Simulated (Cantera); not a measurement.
Cantera with NASA thermochemical tables; ideal gases at 1 bar, condensed phases pure. Values are per mole of reaction as written; species without (g) are pure solids or liquids, kept so even where they would boil at 1 bar.

**Question.** Between 300 and 1498 K, where is each reaction favourable under standard conditions?
- SF6(g) + Mg → MgS + 6 F(g)
- SO2(g) + 9 F2(g) + 2 MgS → 3 SF6(g) + 2 MgO

**Answer.** 
- SF6(g) + Mg → MgS + 6 F(g): ΔG° is 1147 kJ at 300 K and 309 kJ at 1498 K; it stays positive (K < 1). ΔH° is 1352 kJ and ΔS° 696 J/K at 1498 K.
- SO2(g) + 9 F2(g) + 2 MgS → 3 SF6(g) + 2 MgO: ΔG° is -3502 kJ at 300 K and -2034 kJ at 1498 K; it stays negative (K > 1). ΔH° is -3824 kJ and ΔS° -1195 J/K at 1498 K.
